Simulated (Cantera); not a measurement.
**Premixed flame**

A freely propagating, adiabatic, planar premixed flame of C₂H₆ : O₂ : N₂ = 1 : 2.5 : 12 (molar parts), equivalence ratio 1.4, unburnt at 300 K and 1.97 atm; mixture-averaged transport, grid criteria slope 0.08 and curve 0.16, no radiation.

Model: GRI-Mech 3.0 (53 species, 325 reactions), integrated in Cantera. Burning velocities carry a grid error of a few per cent, more on coarse grids.

```csv
z (mm),T (K),u (m/s),x C₂H₆,x O₂,x N₂O,x NO,x CO₂,x C₂H
-2.01,300,0.0909,0.0644,0.161,<1e-8,<1e-8,2.94e-7,<1e-8
-1.34,305,0.0926,0.0641,0.160,<1e-8,<1e-8,1.20e-5,<1e-8
-1.00,325,0.0993,0.0635,0.158,<1e-8,<1e-8,9.63e-5,<1e-8
-0.668,450,0.140,0.0599,0.146,<1e-8,<1e-8,0.00110,<1e-8
-0.334,889,0.284,0.0397,0.102,<1e-8,2.30e-7,0.00775,<1e-8
-0.167,1244,0.407,0.0163,0.0615,1.71e-8,1.35e-6,0.0158,<1e-8
0,1574,0.522,0.000945,0.0233,2.51e-8,2.73e-6,0.0266,1.31e-7
0.167,1727,0.574,2.59e-5,0.00674,1.79e-8,4.46e-6,0.0350,3.14e-7
0.334,1778,0.590,6.44e-6,0.00221,<1e-8,5.65e-6,0.0395,2.17e-7
0.668,1804,0.598,1.63e-6,0.000450,<1e-8,6.41e-6,0.0434,9.30e-8
1.34,1814,0.601,3.68e-7,7.45e-5,<1e-8,6.53e-6,0.0456,3.27e-8
2.67,1816,0.602,1.27e-7,1.03e-5,<1e-8,6.40e-6,0.0469,1.62e-8
5.35,1816,0.602,9.25e-8,8.00e-7,<1e-8,6.20e-6,0.0478,1.25e-8
```
x: mole fraction of selected species; z is measured from the peak of heat release.

```
Quantity                     Result
------------------------  ---------
laminar burning velocity  9.06 cm/s
thermal thickness          0.668 mm
peak x(C₂H)                 3.17e-7
grid points                     127
```
